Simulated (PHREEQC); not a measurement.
A made-up water analysis in mg/kgw, 25 °C, pH 6.11, pe 11.8: Na 0.992; K 0.359; Ca 0.716; Mg 0.459; Cl 0.0576; S(6) as SO4 1.14; Alkalinity as HCO3 6.22; Ni 0.00524; B 0.00378; Cd 0.0473; O(0) (dissolved oxygen) 0.0038; Pb 0.0507; Ba 0.157.

Valence states are taken as typed.

Model: ion-association model, wateq4f.dat, run in PHREEQC.

```
quantity                   before     after
-----------------------  --------  --------
CO2 (mol/kgw)            0.000176  0.000170
HCO3- (mol/kgw)          0.000103  0.000102
Pb+2 (mol/kgw)            2.03e-7   1.94e-7
Ni+2 (mol/kgw)            8.44e-8   8.21e-8
MgSO4 (mol/kgw)           4.59e-8   1.47e-7
CaSO4 (mol/kgw)           3.70e-8   5.55e-8
SI of Barite (BaSO4)        -0.96     -1.41
SI of Cerrusite (PbCO3)     -1.80     -2.18
```

Q: Name the change that produced these shifts.
A) Cd from 0.0473 to 0.0946 mg/kgw
B) temperature from 25 to 80 °C at the same typed pH
C) pH from 6.11 to 6.61 at the same alkalinity
D) all concentrations times 2 at the same typed pH

A: B, temperature from 25 to 80 °C at the same typed pH

No solid was allowed to form. Away from 25 °C the constants follow the database's enthalpies or fits; those with neither stay at their 25 °C values.
